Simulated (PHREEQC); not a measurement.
Model water analysis in mg/L, 25 °C, pH 6.27, pe 10.9: Na 120; K 88.1; Ca 37.9; Mg 43; Cl 368; S(6) as SO4 11.4; Alkalinity as HCO3 161; Cu(2) 0.28; O(0) (dissolved oxygen) 3.55; Ba 0.323; Ni 0.743; B 0.0377; Si as SiO2 0.319.

Na is adjusted to close the charge balance.
Valence states are taken as typed.

The numbers come from PHREEQC with the ion-association model, wateq4f.dat.

Each row changes one thing in this solution. This is a speciation only: nothing precipitates in the calculation.

```
case                                               CO2 (mol/kgw)  HCO3- (mol/kgw)  SO4-2 (mol/kgw)  MgHCO3+ (mol/kgw)  CaHCO3+ (mol/kgw)  MgSO4 (mol/kgw)  SI of Barite (BaSO4)  SI of Malachite (Cu2(OH)2CO3)
-------------------------------------------------  -------------  ---------------  ---------------  -----------------  -----------------  ---------------  --------------------  -----------------------------
as made                                                  0.00274          0.00257          9.51e-5            3.24e-5            1.85e-5          1.45e-5                 -0.12                          -0.92
temperature from 25 to 75 °C at the same typed pH        0.00250          0.00254          7.69e-5            4.61e-5                ___          3.16e-5                 -0.70                            ___
pH from 6.27 to 5.5 at the same alkalinity                0.0162          0.00258              ___            3.25e-5            1.86e-5          1.45e-5                 -0.12                          -2.99
all concentrations times 3 at the same typed pH          0.00744          0.00748         0.000246           0.000219           0.000123          6.62e-5                   ___                            ___
Cu(2) from 0.28 to 0.14 mg/L                             0.00274          0.00257          9.51e-5            3.24e-5            1.85e-5          1.45e-5                 -0.12                          -1.52
```

**Question.** Some entries are withheld; supply them.

**Answer.** 
- temperature from 25 to 75 °C at the same typed pH, CaHCO3+ (mol/kgw): 2.48e-5
- temperature from 25 to 75 °C at the same typed pH, SI of Malachite (Cu2(OH)2CO3): +0.98
- pH from 6.27 to 5.5 at the same alkalinity, SO4-2 (mol/kgw): 9.50e-5
- all concentrations times 3 at the same typed pH, SI of Barite (BaSO4): +0.53
- all concentrations times 3 at the same typed pH, SI of Malachite (Cu2(OH)2CO3): -0.20

Species that the database lacks are ignored. Some of these states are supersaturated (in Malachite, Tenorite (slow to form), Barite, for instance). Constants without temperature data keep their 25 °C values here. The database's nickel carbonate constants are estimates that later reviews lower a good deal.
